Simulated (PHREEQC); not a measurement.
3 g of hydrous ferric oxide (600 m²/g; 0.2 weak and 0.005 strong sites per Fe, Dzombak-Morel constants, diffuse double layer) in 1 kg of water with 0.01 mol/kgw of an inert sodium salt and 1.9e-05 mol/kgw Na2SO4, 0.00018 mol/kgw CuCl2 and 1.7e-05 mol/kgw MgCl2, at 25 °C; the pH is set by adding NaOH or the inert anion's acid. Oxygen is held at 0.21 atm. The system is closed to CO2. No solid was allowed to form.

The series has 17 steps of pH, from 3 to 11.

Model: ion-association model, wateq4f.dat, run in PHREEQC.

Q: Near which pH is half of the S sorbed, and on which side is more sorbed?

A: Near pH 7.3, with more sorbed at lower pH.

Q: Near which pH is half of the Cu sorbed, and on which side is more sorbed?

A: Near pH 4.4, with more sorbed at higher pH.

Q: Near which pH is half of the Mg sorbed, and on which side is more sorbed?

A: Near pH 7.6, with more sorbed at higher pH.

The database's constant for dissolved Cu(OH)2 is higher than later reviews accept. The oxide is taken as insoluble; below pH 4 it would dissolve.
